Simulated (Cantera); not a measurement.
Feed: 1 mol SiC, 0.21 mol CO₂, 40 mol N₂.

Equilibrium computed with Cantera from the NASA thermochemical tables; the gas is ideal and each condensed phase is pure. Candidate condensed phases: C, Si, SiC, SiO₂, Si₂N₂O, Si₃N₄; 34 gas species. N₂ is the only nitrogen source here; it is nearly inert below about 1500 K, so the nitride shown seldom forms there in practice. Mutual solubility and eutectic melting of coexisting phases are not modelled. Kinetics and transport are ignored.

Q: What condenses at these points (T in °C, P in Pa): (1627, 1.5); (1702, 1000000); (1627, 1000000); (1402, 68000); (1552, 68000); (1927, 0.10); (1102, 320); (1702, 1.5)?

A: 
```
T (°C)  P in Pa      condensed phases  Si condensed (%)
------  -------  --------------------  ----------------
1627        1.5                     C               0.0
1702    1000000  SiC + Si₂N₂O + Si₃N₄              99.6
1627    1000000    C + Si₂N₂O + Si₃N₄              99.9
1402      68000    C + Si₂N₂O + Si₃N₄             100.0
1552      68000          SiC + Si₂N₂O              99.0
1927       0.10              gas only               0.0
1102        320      C + SiC + Si₂N₂O             100.0
1702        1.5                     C               0.0
```
